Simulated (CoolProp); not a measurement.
The fluid at 494.95 K and 2.41 MPa flows at 2 m/s in a round tube of 2 mm bore and 1.5 µm roughness, fully developed (64/Re and Nu = 3.66 if laminar; Colebrook and Gnielinski if turbulent). The same conditions are run with several fluids, on thermodynamics alone (safety and materials aside).

Computed with CoolProp (reference Helmholtz-energy equation of state of each fluid (n-heptane: Span 2003; n-octane: Beckmüller 2019; n-dodecane: Lemmon 2004; n-decane: Lemmon 2006; n-nonane: Lemmon 2006)).

| fluid | Reynolds number | Darcy friction factor | pressure drop (Pa/m) | heat-transfer coefficient (W/(m² K)) | mass flow (kg/h) |
|---|---|---|---|---|---|
| n-heptane | 24200 | 0.0264 | 12400 | 5070 | 10.6 |
| n-octane | 20200 | 0.0274 | 14000 | 4800 | [?] |
| n-dodecane | 12100 | 0.0306 | 18200 | 4380 | 13.5 |
| n-decane | 14800 | 0.0293 | 16500 | [?] | 12.8 |
| n-nonane | [?] | 0.0285 | 15500 | 4790 | 12.3 |

Problem. What belongs in the gaps?

Solution. 
- n-octane, mass flow (kg/h): 11.6
- n-decane, heat-transfer coefficient (W/(m² K)): 4560
- n-nonane, Reynolds number: 16800

Transport values come from each fluid's own correlations.
